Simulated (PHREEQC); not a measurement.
## Hard or scaling water: an equilibrium model

Dissolve 0.048 mmol/kgw CaSO4 and 5 mmol/kgw Na2HPO4 at 80 °C. Closed to the air; pH follows from the charge balance.

Model: ion-association model, wateq4f.dat, run in PHREEQC.

Each row changes one thing in this solution. This is a speciation only: nothing precipitates in the calculation.

| case | pH | ionic strength (mol/kgw) | HPO4-2 (mol/kgw) | H2PO4- (mol/kgw) | NaHPO4- (mol/kgw) | SO4-2 (mol/kgw) | SI of Gypsum (CaSO4:2H2O) | SI of Hydroxyapatite (Ca5(PO4)3OH) |
|---|---|---|---|---|---|---|---|---|
| as made | 8.51 | 0.0148 | 0.00478 | 0.000123 | 5.43e-5 | 4.62e-5 | -5.26 | +6.76 |
| 0.00011 mol/kgw NaBF4 added | 7.99 | 0.0147 | 0.00452 | 0.000387 | 5.21e-5 | 4.61e-5 | -5.01 | +5.84 |
| diluted 100-fold with water | [?] | 0.000141 | 3.92e-5 | 1.07e-5 | 7.19e-9 | 4.80e-7 | -7.97 | -7.05 |
| Na2HPO4 from 0.005 to 0.0075 mol/kgw | 8.58 | 0.0222 | [?] | 0.000147 | 0.000111 | 4.56e-5 | -5.48 | [?] |
| 0.0067 mol/kgw HF added | [?] | 0.0102 | 7.41e-6 | 0.00490 | 9.12e-8 | 4.49e-5 | -4.43 | -15.06 |

Problem. What belongs in the gaps?

Solution. 
- diluted 100-fold with water, pH: 7.64
- Na2HPO4 from 0.005 to 0.0075 mol/kgw, HPO4-2 (mol/kgw): 0.00719
- Na2HPO4 from 0.005 to 0.0075 mol/kgw, SI of Hydroxyapatite (Ca5(PO4)3OH): +6.58
- 0.0067 mol/kgw HF added, pH: 4.12

Some of these states are supersaturated (in Hydroxyapatite, Fluorapatite, Fluorite, for instance). H3PO4, which wateq4f.dat lacks, is added to it with the constant of phreeqc.dat. Away from 25 °C the constants follow the database's enthalpies or fits; those with neither stay at their 25 °C values. Real BF4- forms and hydrolyses slowly; the run takes it at equilibrium.
